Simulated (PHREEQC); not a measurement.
Part of a PHREEQC output (ion-association model, wateq4f.dat) (species under 1e-09 mol/kgw left out):

```
Initial solution 1.

-----------------------------Solution composition------------------------------

	Elements           Molality       Moles

	Cl                1.120e-01   1.120e-01
	Cu(2)             5.770e-02   5.770e-02
	F                 4.700e-04   4.700e-04
	Na                4.700e-04   4.700e-04
	S(6)              1.700e-03   1.700e-03

----------------------------Description of solution----------------------------

                                       pH  =   4.411      Charge balance
                                       pe  =   4.000
                        Activity of water  =   0.997
                 Ionic strength (mol/kgw)  =   1.608e-01
                       Mass of water (kg)  =   1.000e+00
                 Total alkalinity (eq/kg)  =   1.318e-15
                       Temperature (°C)  =  25.00
                  Electrical balance (eq)  =   1.111e-12
 Percent error, 100*(Cat-|An|)/(Cat+|An|)  =   0.00
                               Iterations  =   9
                                  Total H  = 1.110126e+02
                                  Total O  = 5.551308e+01

----------------------------Distribution of species----------------------------

                                               Log       Log       Log    mole V
   Species          Molality    Activity  Molality  Activity     Gamma  cm³/mol

   H+              4.816e-05   3.883e-05    -4.317    -4.411    -0.094      0.00
   H2O             5.551e+01   9.972e-01     1.744    -0.001     0.000     18.07
Cl            1.120e-01
   Cl-             1.066e-01   7.766e-02    -0.972    -1.110    -0.138     (0)
   CuCl+           5.105e-03   3.750e-03    -2.292    -2.426    -0.134     (0)
   CuCl2           1.507e-04   1.564e-04    -3.822    -3.806     0.016     (0)
   CuCl3-          5.866e-08   4.309e-08    -7.232    -7.366    -0.134     (0)
Cu(2)         5.770e-02
   Cu+2            5.138e-02   1.794e-02    -1.289    -1.746    -0.457     (0)
   CuCl+           5.105e-03   3.750e-03    -2.292    -2.426    -0.134     (0)
   CuSO4           8.961e-04   9.299e-04    -3.048    -3.032     0.016     (0)
   CuCl2           1.507e-04   1.564e-04    -3.822    -3.806     0.016     (0)
   CuF+            1.086e-04   8.212e-05    -3.964    -4.086    -0.121     (0)
   Cu2(OH)2+2      2.842e-05   9.292e-06    -4.546    -5.032    -0.485     (0)
   CuOH+           6.273e-06   4.608e-06    -5.203    -5.336    -0.134     (0)
   Cu(OH)2         2.383e-07   2.473e-07    -6.623    -6.607     0.016     (0)
   CuCl3-          5.866e-08   4.309e-08    -7.232    -7.366    -0.134     (0)
F             4.700e-04
   F-              3.472e-04   2.515e-04    -3.459    -3.599    -0.140     (0)
   CuF+            1.086e-04   8.212e-05    -3.964    -4.086    -0.121     (0)
   HF              1.411e-05   1.465e-05    -4.850    -4.834     0.016     (0)
   NaF             4.945e-08   5.131e-08    -7.306    -7.290     0.016     (0)
   HF2-            1.951e-08   1.414e-08    -7.710    -7.850    -0.140     (0)
Na            4.700e-04
   Na+             4.694e-04   3.545e-04    -3.328    -3.450    -0.122     (0)
   NaSO4-          5.939e-07   4.510e-07    -6.226    -6.346    -0.120     (0)
   NaF             4.945e-08   5.131e-08    -7.306    -7.290     0.016     (0)
S(6)          1.700e-03
   CuSO4           8.961e-04   9.299e-04    -3.048    -3.032     0.016     (0)
   SO4-2           8.020e-04   2.538e-04    -3.096    -3.595    -0.500     (0)
   HSO4-           1.288e-06   9.582e-07    -5.890    -6.019    -0.128     (0)
   NaSO4-          5.939e-07   4.510e-07    -6.226    -6.346    -0.120     (0)

------------------------------Saturation indices-------------------------------

  Phase               SI** log IAP   log K(298 K,   1 atm)

  Antlerite         0.51      8.80    8.29  Cu3(OH)4SO4
  Atacamite         1.29      8.63    7.34  Cu2(OH)3Cl
  Brochantite       0.54     15.88   15.34  Cu4(OH)6SO4
  Chalcanthite     -2.71     -5.35   -2.64  CuSO4:5H2O
  Cu(OH)2          -1.57      7.07    8.64  Cu(OH)2
  CuF2             -8.32     -8.94   -0.62  CuF2
  CuF2:2H2O        -4.40     -8.95   -4.55  CuF2:2H2O
  CuOCuSO4         -9.80      1.73   11.53  CuO:CuSO4
  CuSO4            -8.35     -5.34    3.01  CuSO4
  H2(g)           -16.82    -19.97   -3.15  H2
  H2O(g)           -1.51     -0.00    1.51  H2O
  Halite           -6.14     -4.56    1.58  NaCl
  Langite          -0.91     15.88   16.79  Cu4(OH)6SO4:H2O
  Melanothallite   -7.70     -3.97    3.73  CuCl2
  Mirabilite       -9.39    -10.51   -1.11  Na2SO4:10H2O
  O2(g)           -49.55    -52.44   -2.89  O2
  Tenorite         -0.55      7.07    7.62  CuO
  Thenardite      -10.32    -10.50   -0.18  Na2SO4

**For a gas, SI = log10(fugacity). Fugacity = pressure * phi / 1 atm.
  For ideal gases, phi = 1.
```

**Question.** What share of the Cl does its main species hold, and what mean charge does dissolved Cl carry?

**Answer.** Cl- holds 95 % of the Cl; over all its species the charge per Cl is -0.91.

This is a speciation only: nothing precipitates in the calculation. The solution is supersaturated, for example in Atacamite, Antlerite, so a real one may precipitate; this is no full list. Rows of some solids may be left out of the saturation table. The pe isn't typed and stays at its default of 4, so the indices of metals, sulfur and redox gases mean little.
